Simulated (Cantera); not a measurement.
**Thermodynamics of abatement and gas-phase synthesis, feed SF6 + SO2 + O2**

Feed: 1 mol SF6, 0.03 mol SO2, 8.9 mol O2, equilibrated at 2175 K.

Equilibrium computed with Cantera from the NASA thermochemical tables; the gas is ideal and each condensed phase is pure. Candidate condensed phases: S; 25 gas species. The ideal-gas law is rough above about 30 bar. The tables' values for SOF2, SF5, SF3 are old estimates; treat these amounts as uncertain. Kinetics and transport are ignored.

| P (Pa) | x O2 | x F | x O | x SO2 | x SO2F2 | x SF6 | x SOF2 | x SF4 | x F2 |
|---|---|---|---|---|---|---|---|---|---|
| 10 | 0.417 | 0.371 | 0.149 | 0.0578 | 6.24e-11 | <1e-12 | 8.45e-9 | <1e-12 | 2.83e-8 |
| 65 | 0.482 | 0.389 | 0.0627 | 0.0644 | 3.23e-9 | <1e-12 | 1.60e-7 | <1e-12 | 2.02e-7 |
| 420 | 0.510 | 0.397 | 0.0254 | 0.0671 | 1.46e-7 | <1e-12 | 2.77e-6 | 8.96e-12 | 1.36e-6 |
| 2700 | 0.522 | 0.400 | 0.0101 | 0.0682 | 6.24e-6 | <1e-12 | 4.60e-5 | 2.44e-9 | 8.87e-6 |
| 17000 | 0.527 | 0.400 | 0.00406 | 0.0677 | 0.000246 | 6.86e-12 | 0.000717 | 5.98e-7 | 5.58e-5 |
| 110000 | 0.547 | 0.380 | 0.00162 | 0.0545 | 0.00747 | 4.43e-8 | 0.00841 | 0.000102 | 0.000326 |
| 720000 | 0.608 | 0.312 | 0.000669 | 0.0113 | 0.0447 | 3.04e-5 | 0.0187 | 0.00243 | 0.00144 |
| 4700000 | 0.652 | 0.257 | 0.000271 | 0.000482 | 0.0554 | 0.00454 | 0.00875 | 0.0125 | 0.00640 |
| 30000000 | 0.762 | 0.131 | 0.000116 | 2.89e-5 | 0.0351 | 0.0431 | 0.00203 | 0.0112 | 0.0106 |
x: gas mole fraction; nothing condenses.

From 10.0 Pa to 300 bar nothing is condensed.
